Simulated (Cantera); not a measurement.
## Dilute partial oxidation

A perfectly stirred reactor is fed with 2.12 % C2H4, 1.54 % O2, 96.3 % N2, at 52000 Pa; it is held at 1300 K, and followed from long to short residence time.

Detailed kinetics in Cantera: GRI-Mech 3.0 (53 species, 325 reactions). GRI-Mech 3.0 was tuned for natural gas; its chemistry of ethylene as a main component is partial and can be far from experiment. GRI-Mech 3.0 stops at C3 and has no aromatics, soot or wall deposition, so with more carbon than oxygen in the feed, carbon stays in small species such as C2H2 where larger ones or solid carbon would form.

```tsv
τ (s)	x C2H4	x O2	x C2H	x NO	x HCN
0.42	0.00132	0.000749	3.21e-9	7.20e-9	4.35e-7
0.19	0.00183	0.00104	4.58e-9	1.05e-8	5.30e-7
0.085	0.00260	0.00145	6.48e-9	1.48e-8	6.04e-7
0.038	0.00369	0.00199	9.07e-9	1.98e-8	6.40e-7
0.017	0.00514	0.00271	1.27e-8	2.54e-8	6.29e-7
0.0078	0.00683	0.00363	1.75e-8	3.09e-8	5.73e-7
0.0035	0.00877	0.00486	2.43e-8	3.57e-8	4.84e-7
0.0016	0.0108	0.00633	3.30e-8	3.83e-8	3.84e-7
0.00072	0.0128	0.00806	4.27e-8	3.71e-8	2.79e-7
0.00033	0.0149	0.00994	4.89e-8	3.07e-8	1.76e-7
```
x: mole fraction; the columns are a selection and need not sum to one.
